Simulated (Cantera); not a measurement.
What does this Cantera script print?

```python
import numpy as np
import cantera as ct

gas = ct.Solution("gri30.yaml")
gas.TPX = 575, 26000, {'C2H6': 1, 'O2': 2.06, 'N2': 7.74}
inlet = ct.Reservoir(gas, clone=True)
gas.equilibrate("HP")  # start burning
reactor = ct.IdealGasConstPressureReactor(gas, energy="on", clone=False)
exhaust = ct.Reservoir(gas, clone=True)
tau = [0.065, 0.025, 0.0097, 0.0037, 0.0014, 0.00056, 0.00022, 8.3e-05, 3.2e-05][0]
for a, b in ((inlet, reactor), (reactor, exhaust)):
    ct.MassFlowController(a, b, mdot=lambda t: reactor.mass / tau)
net = ct.ReactorNet([reactor])
show = ['C2H6', 'O2', 'O', 'HCN', 'C2H4', 'HO2', 'N2O']

rows = []
print(f"{'tau/s':>10s}{'T/K':>9s}" + "".join(f"{s:>11s}" for s in show))
for tau in [0.065, 0.025, 0.0097, 0.0037, 0.0014, 0.00056, 0.00022, 8.3e-05, 3.2e-05]:
    net.initial_time = 0.0
    net.advance(30 * tau)
    before = gas.X
    net.advance(40 * tau)
    drift = np.max(np.abs(gas.X - before) / (gas.X + 1e-9))
    rows.append([gas.T, *gas[show].X, drift])
    print(f"{tau:10.3e}{gas.T:9.1f}" + "".join(f"{x:11.3e}" for x in gas[show].X))
```

It prints:

```
     tau/s      T/K       C2H6         O2          O        HCN       C2H4        HO2        N2O
 6.500e-02   1992.0  3.513e-06  1.736e-04  1.906e-05  1.315e-04  5.131e-06  1.838e-08  2.931e-08
 2.500e-02   1987.8  8.778e-06  3.991e-04  2.503e-05  2.762e-04  1.331e-05  4.519e-08  5.140e-08
 9.700e-03   1981.5  2.230e-05  9.334e-04  3.444e-05  4.363e-04  3.646e-05  1.262e-07  6.332e-08
 3.700e-03   1967.0  5.964e-05  2.250e-03  5.274e-05  4.352e-04  1.054e-04  4.209e-07  4.552e-08
 1.400e-03   1928.2  1.790e-04  5.812e-03  8.782e-05  2.659e-04  3.339e-04  1.825e-06  2.068e-08
 5.600e-04    575.0  9.259e-02  1.907e-01  7.571e-31 -2.618e-19 -8.567e-17 -1.534e-18 -7.931e-23
 2.200e-04    575.0  9.259e-02  1.907e-01  5.477e-31 -1.740e-22 -5.692e-20 -1.018e-21 -5.270e-26
 8.300e-05    575.0  9.259e-02  1.907e-01  3.002e-31 -1.099e-23 -3.595e-21 -6.419e-23 -3.329e-27
 3.200e-05    575.0  9.259e-02  1.907e-01  1.558e-31 -6.941e-25 -2.271e-22 -4.041e-24 -2.103e-28
```

Computed with Cantera and GRI-Mech 3.0 (53 species, 325 reactions).
